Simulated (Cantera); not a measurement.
A Cantera script and what it prints.

```python
import numpy as np
import cantera as ct

gas_names = """
    C CF CF2 CF3 CF4 C2 C2F2 C2F4 C3 C4 C5 F F2
""".split()
cond_names = """
    C(gr)
""".split()


# ... load() reads the species with a 1 bar reference pressure and builds the phases ...
atoms = {
    'c-C4F8': {'C': 4, 'F': 8},
    'F2': {'F': 2},
}
top_T = {'C(gr)': 4500}  # K; cautious upper limits of use, not melting points


# ... equilibrate(T, P, feed) seeds the gas with the atoms and calls Mixture.equilibrate('TP', solver="gibbs", rtol=1e-10, max_steps=50000) ...
results = []
feed = {'c-C4F8': 1, 'F2': 0.09}  # mol
P = 620  # Pa
for T in [2350, 2400, 2450, 2500, 2550, 2600, 2650, 2700, 2750]:
    mix = equilibrate(T, P, feed)
    results.append((T, P, feed, dict(zip(mix.species_names, mix.species_moles))))
    x = sorted(zip(gas.X, gas.species_names), reverse=True)
    print(f"T = {T:g} K  P = {P:g} Pa  gas = {mix.phase_moles(0):.4g} mol")
    print("   x: " + "  ".join(f"{s} {v:.3e}" for v, s in x if v > 0.0001))
    print("   condensed (mol): " + ("  ".join(f"{mix.phase(i).name} {mix.phase_moles(i):.4g}"
          for i in range(1, mix.n_phases) if mix.phase_moles(i) > 1e-12) or "none"))
```

Result:

```
T = 2350 K  P = 620 Pa  gas = 4.831 mol
   x: F 4.570e-01  CF2 4.487e-01  CF4 7.420e-02  CF3 1.094e-02  CF 9.115e-03
   condensed (mol): C(gr) 1.377
T = 2400 K  P = 620 Pa  gas = 5.333 mol
   x: F 5.317e-01  CF2 4.127e-01  CF4 3.512e-02  CF 1.259e-02  CF3 7.922e-03
   condensed (mol): C(gr) 1.502
T = 2450 K  P = 620 Pa  gas = 5.761 mol
   x: F 5.998e-01  CF2 3.624e-01  CF 1.674e-02  CF4 1.554e-02  CF3 5.398e-03
   condensed (mol): C(gr) 1.694
T = 2500 K  P = 620 Pa  gas = 6.131 mol
   x: F 6.606e-01  CF2 3.076e-01  CF 2.157e-02  CF4 6.570e-03  CF3 3.522e-03
   condensed (mol): C(gr) 1.918
T = 2550 K  P = 620 Pa  gas = 6.457 mol
   x: F 7.133e-01  CF2 2.545e-01  CF 2.708e-02  CF4 2.696e-03  CF3 2.228e-03  C3 1.718e-04
   condensed (mol): C(gr) 2.146
T = 2600 K  P = 620 Pa  gas = 6.75 mol
   x: F 7.575e-01  CF2 2.063e-01  CF 3.322e-02  CF3 1.377e-03  CF4 1.084e-03  C3 3.572e-04  C 1.006e-04
   condensed (mol): C(gr) 2.358
T = 2650 K  P = 620 Pa  gas = 7.012 mol
   x: F 7.933e-01  CF2 1.645e-01  CF 3.996e-02  CF3 8.356e-04  C3 7.217e-04  CF4 4.305e-04  C 1.876e-04
   condensed (mol): C(gr) 2.539
T = 2700 K  P = 620 Pa  gas = 7.244 mol
   x: F 8.207e-01  CF2 1.295e-01  CF 4.723e-02  C3 1.419e-03  CF3 5.006e-04  C 3.417e-04  CF4 1.696e-04  C2 1.359e-04
   condensed (mol): C(gr) 2.679
T = 2750 K  P = 620 Pa  gas = 7.449 mol
   x: F 8.401e-01  CF2 1.009e-01  CF 5.494e-02  C3 2.721e-03  C 6.090e-04  CF3 2.971e-04  C2 2.631e-04
   condensed (mol): C(gr) 2.766
```

Cantera equilibrium calculation (NASA polynomials, part measured and part estimated; ideal gas, pure solids and liquids). The feed counts by its element totals alone. Gases not in the tables: C2F6 and larger saturated fluorocarbons.
